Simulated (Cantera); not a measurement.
# Dilute partial oxidation

A perfectly stirred reactor is fed with 0.332 % C2H6, 0.120 % O2, 99.5 % N2, equivalence ratio 9.7, at 975 Torr; it is held at 1350 K, and followed from long to short residence time.

Model: GRI-Mech 3.0 (53 species, 325 reactions), integrated in Cantera. GRI-Mech 3.0 stops at C3 and has no aromatics, soot or wall deposition, so with more carbon than oxygen in the feed, carbon stays in small species such as C2H2 where larger ones or solid carbon would form.

```
τ (s)      x C2H6      x O2    x CH3      x NO     x N2O     x OH
-------  --------  --------  -------  --------  --------  -------
4.5       1.22e-5   5.60e-5  3.26e-6   1.38e-9  1.63e-10  3.82e-9
1.5       2.21e-5   8.99e-5  4.43e-6   2.57e-9  2.90e-10  7.36e-9
0.47      4.13e-5  0.000144  6.17e-6   4.95e-9  4.67e-10  1.56e-8
0.15      7.85e-5  0.000229  8.79e-6   8.90e-9  6.69e-10  3.39e-8
0.049    0.000157  0.000358  1.29e-5   1.34e-8  8.59e-10  7.16e-8
0.016    0.000342  0.000556  1.92e-5   1.47e-8  9.35e-10  1.40e-7
0.0050   0.000825  0.000844  2.87e-5   8.44e-9  7.16e-10  2.21e-7
0.0016    0.00182   0.00109  3.77e-5   1.81e-9  2.87e-10  2.08e-7
0.00052   0.00276   0.00118  3.92e-5  3.16e-10  7.24e-11  1.43e-7
0.00017   0.00318   0.00120  2.87e-5  3.43e-11  1.49e-11  7.88e-8
```
x: mole fraction; the columns are a selection and need not sum to one.
